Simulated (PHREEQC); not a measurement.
**Hard or scaling water**

Dissolve 47 mmol/kgw CaCl2, 0.12 mmol/kgw Na2HPO4 and 1.6 mmol/kgw H4SiO4 at 25 °C. Closed to the air; pH follows from the charge balance.

Equilibrium calculation in PHREEQC: ion-association model, phreeqc.dat.

Each row changes one thing in this solution. No solid was allowed to form.

```json
[
 {"case": "as made", "pH": "7.32", "H3SiO4- (mol/kgw)": "6.87e-6", "SI of SiO2(a) (SiO2)": "-0.07"},
 {"case": "diluted 2-fold with water", "pH": "7.39", "H3SiO4- (mol/kgw)": "3.70e-6", "SI of SiO2(a) (SiO2)": "-0.38"},
 {"case": "CaCl2 from 0.047 to 0.0705 mol/kgw", "pH": "…", "H3SiO4- (mol/kgw)": "6.65e-6", "SI of SiO2(a) (SiO2)": "-0.06"},
 {"case": "Na2HPO4 from 0.00012 to 0.00018 mol/kgw", "pH": "7.37", "H3SiO4- (mol/kgw)": "7.66e-6", "SI of SiO2(a) (SiO2)": "-0.07"},
 {"case": "Na2HPO4 left out", "pH": "…", "H3SiO4- (mol/kgw)": "6.19e-7", "SI of SiO2(a) (SiO2)": "-0.07"},
 {"case": "CaCl2 replaced by (CH3)4NCl at the same molality", "pH": "7.75", "H3SiO4- (mol/kgw)": "1.61e-5", "SI of SiO2(a) (SiO2)": "…"}
]
```

Question: Fill in the missing entries.

Answer: 
- CaCl2 from 0.047 to 0.0705 mol/kgw, pH: 7.28
- Na2HPO4 left out, pH: 6.28
- CaCl2 replaced by (CH3)4NCl at the same molality, SI of SiO2(a) (SiO2): -0.08

Some of these states are supersaturated (in Hydroxyapatite, Quartz (slow to form), Chalcedony (slow to form), for instance).
